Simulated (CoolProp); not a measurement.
The fluid at 298.15 K and 0.0769 MPa is throttled through a valve to 0.0208 MPa with no heat exchange. The same conditions are run with several fluids, on thermodynamics alone (safety and materials aside).

Values from CoolProp's reference Helmholtz-energy equation of state of each fluid (n-butane: Bücker 2006; CF3OCH3 (HFE-143m): Akasaka 2012; CH2F2 (R32): Tillner-Roth 1997; cyclopropane: Polt 1992; R142b: Lemmon 2006). The equations of Platzer and Polt are older, rougher fits.

| fluid | temperature change (K) | final density (kg/m³) |
|---|---|---|
| n-butane | -1.4 | ? |
| CF3OCH3 (HFE-143m) | -1.4 | ? |
| CH2F2 (R32) | -1.5 | ? |
| cyclopropane | -1.4 | ? |
| R142b | -1.5 | 0.852 |

Fill in the missing entries.


- n-butane, final density (kg/m³): 0.493
- CF3OCH3 (HFE-143m), final density (kg/m³): 0.848
- CH2F2 (R32), final density (kg/m³): 0.440
- cyclopropane, final density (kg/m³): 0.356
